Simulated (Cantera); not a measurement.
# Dilute partial oxidation

A perfectly stirred reactor is fed with 0.361 % C2H6, 2.14 % O2, 97.5 % N2, at 2.30 bar; it is held at 1000 K, and followed from long to short residence time.

Model: GRI-Mech 3.0 (53 species, 325 reactions), integrated in Cantera.

| τ (s) | x C2H6 | x O2 | x NO | x OH | x CH2O | x HCN | x C2H2 |
|---|---|---|---|---|---|---|---|
| 1.9 | 4.97e-5 | 0.0104 | 4.66e-11 | 2.20e-7 | 9.94e-6 | 1.80e-12 | 2.58e-6 |
| 0.76 | 9.65e-5 | 0.0114 | 1.82e-11 | 2.76e-7 | 1.86e-5 | 1.54e-12 | 5.15e-6 |
| 0.31 | 0.000196 | 0.0130 | 6.13e-12 | 3.23e-7 | 3.40e-5 | 1.12e-12 | 1.00e-5 |
| 0.12 | 0.000457 | 0.0156 | 1.27e-12 | 3.35e-7 | 5.87e-5 | <1e-12 | 1.63e-5 |
| 0.050 | 0.00361 | 0.0214 | <1e-12 | 3.37e-11 | 1.80e-7 | <1e-12 | 3.82e-12 |
| 0.020 | 0.00361 | 0.0214 | <1e-12 | 8.52e-12 | 4.20e-8 | <1e-12 | <1e-12 |
| 0.0081 | 0.00361 | 0.0214 | <1e-12 | 3.34e-12 | 9.22e-9 | <1e-12 | <1e-12 |
| 0.0032 | 0.00361 | 0.0214 | <1e-12 | 1.67e-12 | 1.96e-9 | <1e-12 | <1e-12 |
x: mole fraction; the columns are a selection and need not sum to one.
